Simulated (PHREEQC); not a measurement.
Synthetic water in mmol/kgw, 5 °C, pH 3.34: Na 66; K 3.37; Ca 3.21; Mg 3.21; Cl 11.5; S(6) 36.2; Li 0.0318; B 0.0181; Ba 0.02.

Cl is adjusted to close the charge balance.
Valence states are taken as typed.

All values are PHREEQC results (Pitzer model, pitzer.dat), not measurements.

| quantity | before | after |
|---|---|---|
| HSO4- (mol/kgw) | 0.000361 | 0.000530 |
| B(OH)4- (mol/kgw) | 3.14e-11 | 3.16e-11 |
| SI of Gypsum (CaSO4:2H2O) | -0.49 | -0.54 |
| SI of Mirabilite (Na2SO4:10H2O) | -2.33 | -3.13 |

Q: Which change was made?
A. temperature from 5 to 20 °C at the same typed pH
B. all concentrations times 4 at the same typed pH
C. Ca from 3.21 to 9.63 mmol/kgw

A: A, temperature from 5 to 20 °C at the same typed pH

Precipitation was switched off in this run. Some of these states are supersaturated (in Barite, for instance). Away from 25 °C the constants follow the database's enthalpies or fits; those with neither stay at their 25 °C values.
